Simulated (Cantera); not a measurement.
Standard-state values (1 bar) from the NASA 1993 polynomials, evaluated with Cantera. Values are per mole of reaction as written; species without (g) are pure solids or liquids, kept so even where they would boil at 1 bar. VO: taken at fixed stoichiometry.

Q: Between 300 and 2623 K, where is each reaction favourable under standard conditions?
- 3 V₂O₄ + 2 N₂O(g) = 4 NO₂(g) + 6 VO

A: 
- 3 V₂O₄ + 2 N₂O(g) = 4 NO₂(g) + 6 VO: ΔG° is 1531 kJ at 300 K and 831 kJ at 2623 K; it stays positive (K < 1). ΔH° is 1503 kJ and ΔS° 256 J/K at 2623 K.
